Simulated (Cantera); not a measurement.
What does this Cantera script print?

```python
import numpy as np
import cantera as ct

gas_names = """
    H2O2 Li H2
""".split()
cond_names = """
    Li2O(s) Li2O(L)
""".split()


def load(file, names, dense=False):
    # The tables refer to 1 bar. Condensed volumes are neglected.
    table = {s.name: s for s in ct.Species.list_from_file(file)}
    out = []
    for n in names:
        d = dict(table[n].input_data)
        d["thermo"] = dict(d["thermo"], **{"reference-pressure": 1e5})
        if dense:
            d["equation-of-state"] = {"model": "constant-volume", "density": "1e6 g/cm^3"}
        out.append(ct.Species.from_dict(d))
    return out


species = {s.name: s for s in load("nasa_gas.yaml", gas_names) + load("nasa_condensed.yaml", cond_names)}
# Each term lists the table entries of one substance; the one whose range holds T is used.
reactions = {
    'H2O2(g) + 4 Li(g) = H2(g) + 2 Li2O':
        [(-1, ['H2O2']), (-4, ['Li']), (1, ['H2']), (2, ['Li2O(s)', 'Li2O(L)'])],
}


def pick(names, T):
    return next(species[n] for n in names if species[n].thermo.min_temp <= T <= species[n].thermo.max_temp)


results = []
for label, terms in reactions.items():
    print(label)
    print("     T/K   dH/kJ  dS/(J/K)   dG/kJ   log10 K")
    for T in [1025, 1100, 1175, 1250, 1325, 1400, 1475, 1550]:
        used = [(nu, pick(names, T)) for nu, names in terms]
        dH = sum(nu * s.thermo.h(T) for nu, s in used) / 1e6
        dS = sum(nu * s.thermo.s(T) for nu, s in used) / 1e3
        dG = dH - T * dS / 1e3
        logK = -dG * 1e6 / (ct.gas_constant * T * np.log(10))
        results.append((label, T, dH, dS, dG, logK, [s.name for _, s in used]))
        print(f"{T:8g} {dH:8.1f} {dS:8.1f} {dG:8.1f} {logK:8.2f}")
```

Result:

```
H2O2(g) + 4 Li(g) = H2(g) + 2 Li2O
     T/K   dH/kJ  dS/(J/K)   dG/kJ   log10 K
    1025  -1667.6   -537.4  -1116.7    56.91
    1100  -1663.1   -533.2  -1076.6    51.12
    1175  -1658.4   -529.1  -1036.7    46.09
    1250  -1653.5   -525.0   -997.2    41.67
    1325  -1648.4   -521.1   -958.0    37.76
    1400  -1643.2   -517.2   -919.0    34.29
    1475  -1637.8   -513.5   -880.4    31.18
    1550  -1632.4   -509.9   -842.0    28.37
```

Cantera with NASA thermochemical tables; ideal gases at 1 bar, condensed phases pure. Condensed species are held in their standard states even where they would react or evaporate.
